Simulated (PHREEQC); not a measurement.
Na2CO3 is added in steps, without added water, to 1 kg of water holding 2.6 mmol/kgw CsOH and 0.69 mmol/kgw H4SiO4, at 25 °C. Oxygen is held at 0.21 atm. The system is closed to CO2. Solids allowed: Quartz, Nahcolite, Natron. Others were left out.

Base run: PHREEQC, ion-association model, wateq4f.dat. Each further column changes one thing. The table gives pH.

| Na2CO3 added (mol) | base | H4SiO4 from 0.00069 to 0.000138 mol/kgw | temperature from 25 to 85 °C | H4SiO4 left out | no solid may form |
|---|---|---|---|---|---|
| 0 | 11.26 | 11.37 | 9.80 | 11.39 | 11.26 |
| 0.001025 | 11.27 | 11.37 | 9.89 | 11.39 | 11.27 |
| 0.002392 | 11.28 | 11.37 | 9.95 | 11.39 | 11.28 |
| 0.003417 | 11.28 | 11.37 | 9.97 | 11.39 | 11.28 |
| 0.004783 | 11.29 | 11.38 | 10.00 | 11.40 | 11.29 |
| 0.005808 | 11.30 | 11.38 | 10.02 | 11.40 | 11.30 |
| 0.007175 | 11.30 | 11.38 | 10.03 | 11.40 | 11.30 |
| 0.0082 | 11.31 | 11.39 | 10.04 | 11.40 | 11.31 |

 At this temperature some constants are extrapolated from 25 °C, and those without enthalpy data are left unchanged. Solids allowed in the column 'H4SiO4 left out': Nahcolite, Natron.
